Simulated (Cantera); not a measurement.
A freely propagating, adiabatic, planar premixed flame of C2H4 : O2 : N2 = 1 : 3.19 : 12 (molar parts), equivalence ratio 0.94, unburnt at 375 K and 578 Torr; mixture-averaged transport, grid criteria slope 0.08 and curve 0.16, no radiation.

Detailed kinetics in Cantera: GRI-Mech 3.0 (53 species, 325 reactions). GRI-Mech 3.0 was tuned for natural gas; its chemistry of ethylene as a main component is partial and can be far from experiment. Burning velocities carry a grid error of a few per cent, more on coarse grids.

### Question
What does this change do: N2 12 to 9.4 parts?

### Answer
```
quantity                    before     after
------------------------  --------  --------
laminar burning velocity  119 cm/s  162 cm/s
thermal thickness         0.323 mm  0.259 mm
peak x(H)                   0.0118    0.0155
peak x(CO)                  0.0772    0.0944
peak x(HCN)                1.93e-6   2.69e-6
peak x(C2H6)              0.000337  0.000422
```

### Question
What does this change do: C2H4 1 to 0.76 parts?

### Answer
```
quantity                    before      after
------------------------  --------  ---------
laminar burning velocity  119 cm/s  81.7 cm/s
thermal thickness         0.323 mm   0.391 mm
peak x(H)                   0.0118    0.00565
peak x(CO)                  0.0772     0.0541
peak x(HCN)                1.93e-6    3.16e-7
peak x(C2H6)              0.000337   0.000165
```
